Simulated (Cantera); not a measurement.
A freely propagating, adiabatic, planar premixed flame of C2H4 : O2 : N2 = 1 : 2.14 : 7.71 (molar parts), unburnt at 525 K and 390 Torr; mixture-averaged transport, grid criteria slope 0.08 and curve 0.16, no radiation.

Cantera simulation using GRI-Mech 3.0 (53 species, 325 reactions); the numbers are that mechanism's predictions, not measurements. GRI-Mech 3.0 was tuned for natural gas; its chemistry of ethylene as a main component is partial and can be far from experiment. Burning velocities carry a grid error of a few per cent, more on coarse grids.

**Question.** How do the results move with these cheaper or finer settings: unity-Lewis-number transport; multicomponent transport; multicomponent+Soret transport; grid criteria slope 0.5, curve 1; grid criteria slope 0.25, curve 0.5; grid criteria slope 0.03, curve 0.06?

**Answer.** 
```
setting                               laminar burning velocity  thermal thickness  peak x(C2H6)  peak x(CH3)  grid points
------------------------------------  ------------------------  -----------------  ------------  -----------  -----------
as above                                              229 cm/s           0.414 mm      0.000452      0.00201          159
unity-Lewis-number transport                          158 cm/s           0.460 mm      0.000137      0.00141          154
multicomponent transport                              228 cm/s           0.420 mm      0.000450      0.00201          159
multicomponent+Soret transport                        226 cm/s           0.415 mm      0.000396      0.00195          159
grid criteria slope 0.5, curve 1                      236 cm/s           0.475 mm      0.000378      0.00191           55
grid criteria slope 0.25, curve 0.5                   233 cm/s           0.443 mm      0.000418      0.00198           77
grid criteria slope 0.03, curve 0.06                  227 cm/s           0.408 mm      0.000459      0.00201          366
```
The base run took roughly 5 core-seconds.
Unity Lewis numbers drop preferential diffusion, which matters most where H2 and H carry the flame; Soret adds thermal diffusion.
